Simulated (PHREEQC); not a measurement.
## Nickel, zinc or cadmium bath: speciation

Dissolve 0.17 mol Ni(NO3)2, 0.03 mol NaAlO2 and 0.039 mol MnSO4 per kg of water at 25 °C. Closed to the air; pH follows from the charge balance.

Model: ion-association model, wateq4f.dat, run in PHREEQC.

**Question.** Give the saturation index SI = log(IAP/K) of Gibbsite (Al(OH)3), Boehmite (AlOOH), Basaluminite (Al4(OH)10SO4), Mirabilite (Na2SO4:10H2O), Pyrochroite (Mn(OH)2), Ni(OH)2 (Ni(OH)2), before anything precipitates. Which could form?

**Answer.** Gibbsite +5.24; Boehmite +4.77; Basaluminite +12.95; Mirabilite -4.85; Pyrochroite -2.09; Ni(OH)2 +3.05. Supersaturated: Gibbsite, Boehmite, Basaluminite, Ni(OH)2. (pH 7.61.)
